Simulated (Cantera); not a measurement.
Input (Python, Cantera) and output of one run.

```python
import numpy as np
import cantera as ct

gas_names = """
    C CCL CCLF3 CCL2 CCL2F2 CCL3 CCL3F CCL4 CF CF2 CF3 CF4 CH CHCL CHCLF2 CHCL2F CHCL3 CHF3 CH2 CH2CLF
    CH2CL2 CH2F2 CH3 CH3CL CH3F CH4 C2 C2CL2 C2CL4 C2CL6 C2F2 C2F4 C2H C2HCL C2HF C2H2,acetylene
    C2H2,vinylidene C2H3,vinyl C2H4 C2H5 C2H6 C3 C3H3,propargyl C3H4,allene C3H4,propyne C3H4,cyclo-
    C3H5,allyl C3H6,propylene C3H6,cyclo- C3H7,n-propyl C3H7,i-propyl C3H8 C4 C4H2 C4H4,1,3-cyclo-
    C4H6,butadiene C4H6,2-butyne C4H6,cyclo- C4H8,1-butene C4H8,cis2-buten C4H8,tr2-butene
    C4H8,isobutene C4H8,cyclo- C4H9,n-butyl C4H9,i-butyl C4H9,s-butyl C4H9,t-butyl C4H10,isobutane
    C4H10,n-butane C5 C5H6,1,3cyclo- C5H8,cyclo- C5H10,1-pentene C5H10,cyclo- C5H11,pentyl
    C5H11,t-pentyl C5H12,n-pentane C5H12,i-pentane CH3C(CH3)2CH3 C6H2 C6H5,phenyl C6H6 C6H10,cyclo-
    C6H12,1-hexene C6H12,cyclo- C6H13,n-hexyl C7H7,benzyl C7H8 C7H14,1-heptene C7H15,n-heptyl
    C7H16,n-heptane C8H8,styrene C8H10,ethylbenz C8H16,1-octene C8H17,n-octyl C8H18,isooctane
    C8H18,n-octane C9H19,n-nonyl C10H8,naphthale C10H21,n-decyl C12H9,o-bipheny C12H10,bipheny CL CLF
    CLF3 CL2 F F2 H HCL HF H2 H2F2 H3F3 H4F4 H5F5 H6F6 H7F7
""".split()
cond_names = """
    C(gr) C6H6(L) C7H8(L) C8H18(L),n-octa
""".split()


def load(file, names, dense=False):
    # The tables refer to 1 bar. Condensed volumes are neglected.
    table = {s.name: s for s in ct.Species.list_from_file(file)}
    out = []
    for n in names:
        d = dict(table[n].input_data)
        d["thermo"] = dict(d["thermo"], **{"reference-pressure": 1e5})
        if dense:
            d["equation-of-state"] = {"model": "constant-volume", "density": "1e6 g/cm^3"}
        out.append(ct.Species.from_dict(d))
    return out


gas = ct.Solution(thermo="ideal-gas", species=load("nasa_gas.yaml", gas_names))
cond = {s.name: ct.Solution(thermo="fixed-stoichiometry", species=[s], name=s.name)
        for s in load("nasa_condensed.yaml", cond_names, dense=True)}
atoms = {
    'CH3Cl': {'C': 1, 'H': 3, 'CL': 1},
    'F2': {'F': 2},
}
top_T = {'C(gr)': 4500}  # K; cautious upper limits of use, not melting points


def equilibrate(T, P, feed):
    n = {}
    for name, mol in feed.items():
        for a, k in atoms[name].items():
            n[a] = n.get(a, 0.0) + k * mol
    gas.TPX = T, P, n
    mass = sum(n.values()) * gas.mean_molecular_weight
    gas.equilibrate("TP")
    valid = [c for c in cond.values() if c.min_temp <= T <= top_T.get(c.name, c.max_temp)]
    mix = ct.Mixture([(gas, mass / gas.mean_molecular_weight)] + [(c, 0.0) for c in valid])
    mix.T, mix.P = T, P
    mix.equilibrate("TP", solver="vcs", rtol=1e-11, max_steps=5000)
    return mix


results = []
feed = {'CH3Cl': 1, 'F2': 0.43}  # mol
P = 133.322  # Pa
for T in [1875, 1975, 2075, 2175, 2275, 2375, 2475, 2575, 2675]:
    mix = equilibrate(T, P, feed)
    results.append((T, P, feed, dict(zip(mix.species_names, mix.species_moles))))
    x = sorted(zip(gas.X, gas.species_names), reverse=True)
    print(f"T = {T:g} K  P = {P:g} Pa  gas = {mix.phase_moles(0):.4g} mol")
    print("   x: " + "  ".join(f"{s} {v:.3e}" for v, s in x if v > 0.001))
    print("   condensed (mol): " + ("  ".join(f"{mix.phase(i).name} {mix.phase_moles(i):.4g}"
          for i in range(1, mix.n_phases) if mix.phase_moles(i) > 1e-12) or "none"))
```

Result:

```
T = 1875 K  P = 133.322 Pa  gas = 2.454 mol
   x: HCL 3.963e-01  HF 3.504e-01  H2 2.334e-01  CL 1.115e-02  H 8.673e-03
   condensed (mol): C(gr) 0.9996
T = 1975 K  P = 133.322 Pa  gas = 2.48 mol
   x: HCL 3.811e-01  HF 3.468e-01  H2 2.318e-01  CL 2.216e-02  H 1.804e-02
   condensed (mol): C(gr) 0.9992
T = 2075 K  P = 133.322 Pa  gas = 2.525 mol
   x: HCL 3.560e-01  HF 3.406e-01  H2 2.281e-01  CL 4.012e-02  H 3.484e-02
   condensed (mol): C(gr) 0.9986
T = 2175 K  P = 133.322 Pa  gas = 2.598 mol
   x: HF 3.310e-01  HCL 3.188e-01  H2 2.207e-01  CL 6.619e-02  H 6.280e-02
   condensed (mol): C(gr) 0.9974
T = 2275 K  P = 133.322 Pa  gas = 2.708 mol
   x: HF 3.174e-01  HCL 2.697e-01  H2 2.067e-01  H 1.057e-01  CL 9.956e-02
   condensed (mol): C(gr) 0.9955
T = 2375 K  P = 133.322 Pa  gas = 2.864 mol
   x: HF 2.999e-01  HCL 2.124e-01  H2 1.837e-01  H 1.655e-01  CL 1.368e-01  C2H2,acetylene 1.141e-03
   condensed (mol): C(gr) 0.9925
T = 2475 K  P = 133.322 Pa  gas = 3.064 mol
   x: HF 2.798e-01  H 2.397e-01  CL 1.725e-01  HCL 1.538e-01  H2 1.513e-01  C2H2,acetylene 1.472e-03
   condensed (mol): C(gr) 0.987
T = 2575 K  P = 133.322 Pa  gas = 3.297 mol
   x: H 3.191e-01  HF 2.589e-01  CL 2.015e-01  H2 1.132e-01  HCL 1.017e-01  F 1.844e-03  C2H2,acetylene 1.663e-03  C3 1.156e-03
   condensed (mol): C(gr) 0.9725
T = 2675 K  P = 133.322 Pa  gas = 3.543 mol
   x: H 3.901e-01  HF 2.386e-01  CL 2.205e-01  H2 7.605e-02  HCL 6.170e-02  C3 4.722e-03  F 3.915e-03  C2H2,acetylene 1.637e-03  C 1.181e-03
   condensed (mol): C(gr) 0.923
```

Method: chemical equilibrium by Gibbs-energy minimisation in Cantera with the NASA 1993 tables (ideal gas, pure condensed phases).
